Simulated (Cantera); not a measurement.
Input (Python, Cantera):

```python
import numpy as np
import cantera as ct

gas = ct.Solution("gri30.yaml")
gas.TPX = 600, 70000, {'C2H6': 1, 'O2': 7, 'N2': 26.3}
inlet = ct.Reservoir(gas, clone=True)
gas.equilibrate("HP")  # start burning
reactor = ct.IdealGasConstPressureReactor(gas, energy="on", clone=False)
exhaust = ct.Reservoir(gas, clone=True)
tau = [0.071, 0.028, 0.011, 0.0045, 0.0018, 0.00072, 0.00028, 0.00011, 4.5e-05, 1.8e-05, 7.2e-06][0]
for a, b in ((inlet, reactor), (reactor, exhaust)):
    ct.MassFlowController(a, b, mdot=lambda t: reactor.mass / tau)
net = ct.ReactorNet([reactor])
show = ['C2H6', 'O2', 'C2H4', 'CH2CO', 'O', 'CO', 'NO']

rows = []
print(f"{'tau/s':>10s}{'T/K':>9s}" + "".join(f"{s:>11s}" for s in show))
for tau in [0.071, 0.028, 0.011, 0.0045, 0.0018, 0.00072, 0.00028, 0.00011, 4.5e-05, 1.8e-05, 7.2e-06]:
    net.initial_time = 0.0
    net.advance(30 * tau)
    before = gas.X
    net.advance(40 * tau)
    drift = np.max(np.abs(gas.X - before) / (gas.X + 1e-9))
    rows.append([gas.T, *gas[show].X, drift])
    print(f"{tau:10.3e}{gas.T:9.1f}" + "".join(f"{x:11.3e}" for x in gas[show].X))
```

Result:

```
     tau/s      T/K       C2H6         O2       C2H4      CH2CO          O         CO         NO
 7.100e-02   1734.6  1.847e-06  1.003e-01  4.622e-06  3.014e-06  3.765e-04  5.869e-04  1.625e-05
 2.800e-02   1725.8  3.401e-06  1.003e-01  7.073e-06  5.051e-06  6.502e-04  1.056e-03  1.219e-05
 1.100e-02   1711.8  6.316e-06  1.005e-01  1.011e-05  8.017e-06  1.084e-03  1.881e-03  8.814e-06
 4.500e-03   1690.9  1.169e-05  1.009e-01  1.347e-05  1.209e-05  1.681e-03  3.242e-03  6.565e-06
 1.800e-03   1658.0  2.320e-05  1.018e-01  1.789e-05  1.854e-05  2.440e-03  5.673e-03  4.959e-06
 7.200e-04   1607.3  5.213e-05  1.040e-01  2.644e-05  3.061e-05  3.067e-03  1.017e-02  3.382e-06
 2.800e-04   1514.1  1.882e-04  1.110e-01  7.565e-05  7.424e-05  2.334e-03  2.055e-02  1.194e-06
 1.100e-04    600.0  2.915e-02  2.041e-01  1.155e-16  1.267e-17  1.493e-29  7.754e-16  1.008e-20
 4.500e-05    600.0  2.915e-02  2.041e-01  3.370e-20  3.699e-21  6.296e-30  2.263e-19  2.942e-24
 1.800e-05    600.0  2.915e-02  2.041e-01  2.129e-21  2.336e-22  3.030e-30  1.429e-20  1.858e-25
 7.200e-06    600.0  2.915e-02  2.041e-01  1.345e-22  1.476e-23  1.248e-30  9.028e-22  1.174e-26
```

Computed with Cantera and GRI-Mech 3.0 (53 species, 325 reactions).
